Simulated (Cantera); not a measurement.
What does this Cantera script print?

```python
import numpy as np
import cantera as ct

gas_names = """
    C CF CF2 CF3 CF4 CH CHF3 CH2 CH2F2 CH3 CH3F CH4 C2 C2F2 C2F4 C2H C2HF C2H2,acetylene C2H2,vinylidene
    C2H3,vinyl C2H4 C2H5 C2H6 C3 C3H3,propargyl C3H4,allene C3H4,propyne C3H4,cyclo- C3H5,allyl
    C3H6,propylene C3H6,cyclo- C3H7,n-propyl C3H7,i-propyl C3H8 C4 C4H2 C4H4,1,3-cyclo- C4H6,butadiene
    C4H6,2-butyne C4H6,cyclo- C4H8,1-butene C4H8,cis2-buten C4H8,tr2-butene C4H8,isobutene C4H8,cyclo-
    C4H9,n-butyl C4H9,i-butyl C4H9,s-butyl C4H9,t-butyl C4H10,isobutane C4H10,n-butane C5 C5H6,1,3cyclo-
    C5H8,cyclo- C5H10,1-pentene C5H10,cyclo- C5H11,pentyl C5H11,t-pentyl C5H12,n-pentane C5H12,i-pentane
    CH3C(CH3)2CH3 C6H2 C6H5,phenyl C6H6 C6H10,cyclo- C6H12,1-hexene C6H12,cyclo- C6H13,n-hexyl
    C7H7,benzyl C7H8 C7H14,1-heptene C7H15,n-heptyl C7H16,n-heptane C8H8,styrene C8H10,ethylbenz
    C8H16,1-octene C8H17,n-octyl C8H18,isooctane C8H18,n-octane C9H19,n-nonyl C10H8,naphthale
    C10H21,n-decyl C12H9,o-bipheny C12H10,bipheny F F2 H HF H2 H2F2 H3F3 H4F4 H5F5 H6F6 H7F7
""".split()
cond_names = """
    C(gr) C6H6(L) C7H8(L) C8H18(L),n-octa
""".split()


def load(file, names, dense=False):
    # The tables refer to 1 bar. Condensed volumes are neglected.
    table = {s.name: s for s in ct.Species.list_from_file(file)}
    out = []
    for n in names:
        d = dict(table[n].input_data)
        d["thermo"] = dict(d["thermo"], **{"reference-pressure": 1e5})
        if dense:
            d["equation-of-state"] = {"model": "constant-volume", "density": "1e6 g/cm^3"}
        out.append(ct.Species.from_dict(d))
    return out


gas = ct.Solution(thermo="ideal-gas", species=load("nasa_gas.yaml", gas_names))
cond = {s.name: ct.Solution(thermo="fixed-stoichiometry", species=[s], name=s.name)
        for s in load("nasa_condensed.yaml", cond_names, dense=True)}
atoms = {
    'CH3F': {'C': 1, 'H': 3, 'F': 1},
    'CH4': {'C': 1, 'H': 4},
}
top_T = {'C(gr)': 4500}  # K; cautious upper limits of use, not melting points


def equilibrate(T, P, feed):
    n = {}
    for name, mol in feed.items():
        for a, k in atoms[name].items():
            n[a] = n.get(a, 0.0) + k * mol
    gas.TPX = T, P, n
    mass = sum(n.values()) * gas.mean_molecular_weight
    gas.equilibrate("TP")
    valid = [c for c in cond.values() if c.min_temp <= T <= top_T.get(c.name, c.max_temp)]
    mix = ct.Mixture([(gas, mass / gas.mean_molecular_weight)] + [(c, 0.0) for c in valid])
    mix.T, mix.P = T, P
    mix.equilibrate("TP", solver="vcs", rtol=1e-11, max_steps=5000)
    return mix


results = []
feed = {'CH3F': 1, 'CH4': 0.088}  # mol
T = 3200  # K
P = 1000  # Pa
mix = equilibrate(T, P, feed)
results.append((T, P, feed, dict(zip(mix.species_names, mix.species_moles))))
x = sorted(zip(gas.X, gas.species_names), reverse=True)
print(f"T = {T:g} K  P = {P:g} Pa  gas = {mix.phase_moles(0):.4g} mol")
print("   x: " + "  ".join(f"{s} {v:.3e}" for v, s in x if v > 0.001))
print("   condensed (mol): " + ("  ".join(f"{mix.phase(i).name} {mix.phase_moles(i):.4g}"
      for i in range(1, mix.n_phases) if mix.phase_moles(i) > 1e-12) or "none"))
```

Output:

```
T = 3200 K  P = 1000 Pa  gas = 3.707 mol
   x: H 5.724e-01  HF 2.378e-01  C3 7.409e-02  H2 4.149e-02  F 2.853e-02  C 2.069e-02  C2 1.141e-02  C2H 6.486e-03  CF 3.337e-03  C2H2,acetylene 2.094e-03  C5 1.128e-03
   condensed (mol): none
```

Cantera equilibrium calculation (NASA polynomials, part measured and part estimated; ideal gas, pure solids and liquids).
